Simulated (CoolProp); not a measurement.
A single-stage vapour-compression cycle with the fluid: evaporating at 226.15 K (dew point), condensing at 290.15 K (bubble point), superheat 5 K, subcooling 2 K, compressor efficiency 0.8, no pressure losses. The same conditions are run with several fluids, on thermodynamics alone (safety and materials aside).

Computed with CoolProp (reference Helmholtz-energy equation of state of each fluid (CH2F2 (R32): Tillner-Roth 1997; n-perfluorobutane: Gao 2022; R1234yf: Lemmon 2022; R142b: Lemmon 2006; R407C: Lemmon 2003; R143a: Lemmon and Jacobsen 2000)). Blends and air are pseudo-pure fits.

```
fluid              cooling COP  pressure ratio  discharge temperature (K)  refrigerating effect (kJ/kg)  volumetric capacity (kJ/m³)
-----------------  -----------  --------------  -------------------------  ----------------------------  ---------------------------
CH2F2 (R32)                  …            10.6                      394.8                           276                          999
n-perfluorobutane         1.61               …                      290.1                          48.0                         63.0
R1234yf                   2.05            12.4                      307.8                           116                          307
R142b                     2.25            16.3                      331.3                           171                          145
R407C                     1.88               …                      350.9                             …                          452
R143a                     2.05            9.94                      322.8                           142                          665
```

**Question.** Some entries are withheld; supply them.

**Answer.** 
- CH2F2 (R32), cooling COP: 2.09
- n-perfluorobutane, pressure ratio: 19.5
- R407C, pressure ratio: 16.1
- R407C, refrigerating effect (kJ/kg): 166

The compression ends wet for: n-perfluorobutane.
